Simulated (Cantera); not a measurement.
HMDSO + H₂O + N₂ (silicon oxide and oxynitride deposition)

Charge: 1 mol HMDSO, 1.3 mol H₂O, a varied amount of N₂, held at 0.530 bar.

Equilibrium computed with Cantera from the NASA thermochemical tables; the gas is ideal and each condensed phase is pure. Candidate condensed phases: C, C₆H₆, C₇H₈, C₈H₁₈, H₂O, Si, SiC, SiO₂, Si₂N₂O, Si₃N₄; 151 gas species. The feed counts by its element totals alone. N₂ is the only nitrogen source here; it is nearly inert below about 1500 K, so the nitride shown seldom forms there in practice. Mutual solubility and eutectic melting of coexisting phases are not modelled. The tables hold silica as quartz up to 1696 K and as liquid above; real silica turns to tridymite and cristobalite and melts near 1996 K. Gases not in the tables: Si(OH)₄. The numbers say what is thermodynamically allowed, not how fast it happens.

Stable condensed phases:

```
T in K \ n(N₂) in mol
         2.6 3.5 4.8 6.5 8.8  12  16  22  29  39  53  72  97
   1850    A   A   A   A   A   A   A   A   A   A   A   A   A
   1750    B   B   B   C   C   C   C   C   C   B   B   B   A
   1650    C   C   C   C   C   C   C   C   C   C   C   C   C
   1550    C   C   C   C   C   C   C   C   C   C   C   C   C
   1450    C   C   C   C   C   C   C   C   C   C   C   C   C
   1350    D   D   C   C   C   C   C   C   C   C   C   C   C
   1250    D   D   D   D   D   D   D   D   C   C   C   C   C
   1150    D   D   D   D   D   D   D   D   D   D   D   D   D
   1050    D   D   D   D   D   D   D   D   D   D   D   D   D
    950    D   D   D   D   D   D   D   D   D   D   D   D   D
```

A: C + SiC; B: C + SiC + Si₂N₂O; C: C + Si₂N₂O; D: C + SiO₂ + Si₂N₂O.
